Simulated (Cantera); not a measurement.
# Thermodynamics of aluminium nitride and oxide growth, feed Al(CH3)3 + N2O + H2

Input: 1 mol Al(CH3)3, a varied amount of N2O, 2.5 mol H2, equilibrated at 100000 Pa.

Cantera equilibrium calculation (NASA polynomials, part measured and part estimated; ideal gas, pure solids and liquids). Candidate condensed phases: Al, AlN, Al2O3, C, C6H6, C7H8, C8H18, H2O; 148 gas species. The feed counts by its element totals alone. Mutual solubility and eutectic melting of coexisting phases are not modelled. Condensed phases not in the tables: aluminium oxynitride. Equilibrium is a limit: real reactors are often held back by kinetics, nucleation or transport.

Map the stable condensed phases over T = 623, 823, 1023, 1223, 1423, 1623, 1823, 2023, 2223 K and n(N2O) in mol = 0.66, 1.1, 1.9, 3.2, 5.4, 9, 15, 26.


```
T in K \ n(N2O) in mol
         0.66  1.1  1.9  3.2  5.4    9   15   26
   2223     A    A    A    B    C    C    C    C
   2023     A    A    A    B    C    C    C    C
   1823     A    A    D    D    C    C    C    C
   1623     D    D    E    E    C    C    C    C
   1423     D    D    E    E    C    C    C    C
   1223     D    D    E    E    C    C    C    C
   1023     D    D    E    E    C    C    C    C
    823     D    D    E    E    E    C    C    C
    623     B    B    C    E    E    C    C    C
```
A: AlN + C; B: AlN + Al2O3; C: Al2O3; D: AlN + Al2O3 + C; E: Al2O3 + C.
